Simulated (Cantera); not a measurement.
A perfectly stirred reactor is fed with 6.62 % C2H6, 13.9 % O2, 79.5 % N2, at 760 Torr; it is adiabatic with a 675 K inlet, and is followed from long to short residence time, starting on the burning branch (τ in s: 0.12, 0.048, 0.018, 0.0069, 0.0026, 0.001, 0.00038, 0.00015, 5.5e-05, 2.1e-05).

Computed with Cantera and GRI-Mech 3.0 (53 species, 325 reactions).

Problem. Predict: blow-out, bracketed by the residence times tried; x(C2H6) at τ = 0.120 s; x(O2) at τ = 0.120 s; x(CO2) at τ = 0.120 s; x(C2H4) at τ = 0.120 s; x(CH2CO) at τ = 0.120 s; x(C2H6) at τ = 1.00 ms; x(O2) at τ = 1.00 ms; x(CO2) at τ = 1.00 ms; x(C2H4) at τ = 1.00 ms; x(CH2CO) at τ = 1.00 ms.

Solution. 
| Property | Result |
|---|---|
| blow-out, bracketed by the residence times tried | burning at 1.00 ms, out at 0.380 ms |
| x(C2H6) at τ = 0.120 s | 7.46e-6 |
| x(O2) at τ = 0.120 s | 0.000350 |
| x(CO2) at τ = 0.120 s | 0.0323 |
| x(C2H4) at τ = 0.120 s | 3.97e-5 |
| x(CH2CO) at τ = 0.120 s | 1.59e-5 |
| x(C2H6) at τ = 1.00 ms | 0.000572 |
| x(O2) at τ = 1.00 ms | 0.0117 |
| x(CO2) at τ = 1.00 ms | 0.0228 |
| x(C2H4) at τ = 1.00 ms | 0.00149 |
| x(CH2CO) at τ = 1.00 ms | 0.000245 |
